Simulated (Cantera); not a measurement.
Predominance diagram of Mg at 1100 K against the partial pressures of O2 and Cl2 (log10, bar). Source: NASA polynomial tables (part measured, part estimated), evaluated in Cantera. Candidates: Mg(l), MgCl2(l), MgO(s). Only these pure phases compete in this equilibrium. Not in the tables: oxide halides.

```
log p(Cl2) \ log p(O2)
        columns: -23, -21.5, -19.9, -18.4, -16.9, -15.3, -13.8, -12.3, -10.7, -9.2, -7.7, -6.1, -4.6, -3.1, -1.5, 0
      0  A A A A A A A A A A A A A A A B
   -1.1  A A A A A A A A A A A A A B B B
   -2.2  A A A A A A A A A A A A B B B B
   -3.3  A A A A A A A A A A A B B B B B
   -4.4  A A A A A A A A A B B B B B B B
   -5.5  A A A A A A A A B B B B B B B B
   -6.5  A A A A A A B B B B B B B B B B
   -7.6  A A A A A B B B B B B B B B B B
   -8.7  A A A A B B B B B B B B B B B B
   -9.8  A A B B B B B B B B B B B B B B
  -10.9  A B B B B B B B B B B B B B B B
    -12  B B B B B B B B B B B B B B B B
```

A: MgCl2(l); B: MgO(s).
